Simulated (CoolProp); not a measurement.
The fluid at 269.95 K and 0.0931 MPa expands adiabatically to 0.0186 MPa with isentropic efficiency 1. The same conditions are run with several fluids, on thermodynamics alone (safety and materials aside).

Model: reference Helmholtz-energy equation of state of each fluid (R404A: Lemmon 2003; R1234yf: Lemmon 2022; R125: Lemmon 2005; R134a: Tillner-Roth 1994), in CoolProp. Blends and air are pseudo-pure fits.

### Question
Rank R404A, R1234yf, R125, R134a by work (kJ/kg), highest first.

### Answer
R404A (33.4), R134a (31.8), R1234yf (28.9), R125 (27.5)

```csv
fluid,final temperature (K),final density (kg/m³)
R404A,224.8,0.980
R1234yf,231.9,1.11
R125,229.8,1.18
R134a,225.0,1.03
```
